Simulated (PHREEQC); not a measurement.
TMAH is added in steps, without added water, to 1 kg of water holding 0.11 mol HF, 0.0035 mol H2SiF6, 0.00065 mol H3PO4 and 0.0013 mol HCl, at 25 °C. Oxygen is held at 0.21 atm. CO2 from the air is kept out. Precipitation was switched off in this run.

Base run: PHREEQC, ion-association model, phreeqc.dat. Each further column changes one thing. The table gives pH.

```csv
TMAH added (mol),base,H3PO4 replaced by Na3PO4 at the same molality,0.0017 mol/kgw NaOH added,HF from 0.11 to 0.055 mol/kgw,solids may form
0,1.85,1.88,1.88,1.95,1.85
0.0125,2.11,2.15,2.14,2.34,2.11
0.025,2.38,2.42,2.41,2.76,2.38
0.0375,2.62,2.66,2.65,3.15,2.62
0.05,2.85,2.88,2.88,3.60,2.85
0.0625,3.06,3.09,3.09,4.72,3.06
0.075,3.28,3.32,3.31,5.91,3.28
0.0875,3.52,3.57,3.56,11.58,3.52
0.1,3.83,3.89,3.89,12.11,3.83
0.1125,4.38,4.55,4.53,12.33,4.38
0.125,6.06,6.13,6.12,12.48,6.06
0.1375,10.67,11.21,11.16,12.59,10.67
0.15,11.94,12.00,12.00,12.68,11.94
```

In at least one series the solution becomes supersaturated in solids that the run did not let form, among them SiO2(a). (CH3)4N+ isn't in the database: it is added as a free cation with an ion size of 4 Å. SiF6-2 is the database's only silicon fluoride. Solids allowed in the column 'solids may form': SiO2(a).
